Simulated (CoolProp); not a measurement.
A simple Rankine cycle with diethyl ether: condensing at 306.15 K, boiler at 0.795 MPa, turbine inlet 383.9 K, turbine efficiency 0.7, pump efficiency 0.7, no recuperator. Each further row changes one setting.

Computed with CoolProp (reference Helmholtz-energy equation of state, Thol 2014).

```csv
case,thermal efficiency (%),net work (kJ/kg),heat in (kJ/kg),turbine exit temperature (K),volume ratio over the turbine
as stated,11.0,52.3,474,341.4,8.69
turbine inlet 403.9 K,10.9,…,518,363.0,8.45
condensing temperature 298.15 K,12.1,59.6,…,336.7,11.6
boiler pressure 0.556 MPa,9.4,45.7,485,350.9,5.82
turbine efficiency 0.6,9.4,44.6,474,…,8.81
```

**Question.** Some entries are withheld; supply them.

**Answer.** 
- turbine inlet 403.9 K, net work (kJ/kg): 56.6
- condensing temperature 298.15 K, heat in (kJ/kg): 493
- turbine efficiency 0.6, turbine exit temperature (K): 345.6
